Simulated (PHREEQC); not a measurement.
A made-up water analysis in mg/L, 25 °C, pH 6.36, pe 8.1:

| constituent | mg/L |
|---|---|
| Na | 110 |
| K | 5.97 |
| Ca | 42.4 |
| Mg | 2.78 |
| Cl | 191 |
| S(6) as SO4 | 51.6 |
| Alkalinity as HCO3 | 59.2 |
| Ba | 1.97 |

Valence states are taken as typed.

Model: ion-association model, wateq4f.dat, run in PHREEQC.

Q: The ionic strength comes out as 0.00886 mol/kgw. What activity coefficients do Mg+2, NaSO4-, Ca+2, Na+, K+ get?

A: Mg+2 0.69, NaSO4- 0.91, Ca+2 0.68, Na+ 0.91, K+ 0.91.

Precipitation was switched off in this run. The solution is supersaturated, for example in Barite, so a real one may precipitate; this is no full list.
